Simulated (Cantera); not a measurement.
Source: NASA polynomial tables (part measured, part estimated), evaluated in Cantera. Values are per mole of reaction as written; species without (g) are pure solids or liquids, kept so even where they would boil at 1 bar.

SO₂(g) + COS(g) ⇌ O₃(g) + CS₂(g)

| T (K) | ΔH° (kJ) | ΔS° (J/K) | ΔG° (kJ) | log10 K |
|---|---|---|---|---|
| 300 | [?] | [?] | [?] | [?] |
| 1398 | [?] | [?] | [?] | [?] |
| 1548 | 698.4 | 3.5 | 693.0 | -23.38 |
| 1698 | [?] | [?] | [?] | [?] |
| 1848 | 700.1 | 4.5 | 691.8 | -19.55 |
| 1998 | 701.6 | 5.3 | 691.1 | -18.07 |
| 2148 | 703.5 | 6.2 | 690.2 | -16.78 |
| 2298 | 705.9 | 7.3 | 689.2 | -15.67 |
| 2448 | 708.8 | 8.5 | 688.0 | -14.68 |
| 2598 | 712.1 | 9.8 | 686.6 | -13.80 |
| 2748 | [?] | [?] | [?] | [?] |

Task: Complete the blanks.

Result: 
- 300, ΔH° (kJ): 694.0
- 300, ΔS° (J/K): -2.8
- 300, ΔG° (kJ): 694.8
- 300, log10 K: -120.97
- 1398, ΔH° (kJ): 697.9
- 1398, ΔS° (J/K): 3.2
- 1398, ΔG° (kJ): 693.5
- 1398, log10 K: -25.91
- 1698, ΔH° (kJ): 699.1
- 1698, ΔS° (J/K): 3.9
- 1698, ΔG° (kJ): 692.4
- 1698, log10 K: -21.30
- 2748, ΔH° (kJ): 715.9
- 2748, ΔS° (J/K): 11.2
- 2748, ΔG° (kJ): 685.1
- 2748, log10 K: -13.02
